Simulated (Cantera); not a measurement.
Cantera with NASA thermochemical tables; ideal gases at 1 bar, condensed phases pure. Values are per mole of reaction as written; species without (g) are pure solids or liquids, kept so even where they would boil at 1 bar. TiC: taken at fixed stoichiometry.

C + 4 TiCl₃(g) ⇌ CCl₄(g) + 4 TiCl₂

| T (K) | ΔH° (kJ) | ΔS° (J/K) | ΔG° (kJ) | log10 K |
|---|---|---|---|---|
| 425 | 7.3 | -592.3 | 259.0 | -31.83 |
| 450 | 8.7 | -588.9 | 273.7 | -31.78 |
| 475 | 10.2 | -585.7 | 288.4 | -31.72 |
| 500 | 11.7 | -582.7 | 303.0 | -31.66 |
| 525 | ? | ? | ? | ? |
| 550 | 14.7 | -576.9 | 332.0 | -31.53 |
| 575 | ? | ? | ? | ? |
| 600 | 17.9 | -571.5 | 360.7 | -31.40 |
| 625 | 19.5 | -568.8 | 375.0 | -31.34 |
| 650 | 21.1 | -566.3 | 389.2 | -31.27 |

Task: Complete the blanks.

Result: 
- 525, ΔH° (kJ): 13.2
- 525, ΔS° (J/K): -579.7
- 525, ΔG° (kJ): 317.6
- 525, log10 K: -31.60
- 575, ΔH° (kJ): 16.3
- 575, ΔS° (J/K): -574.1
- 575, ΔG° (kJ): 346.4
- 575, log10 K: -31.47
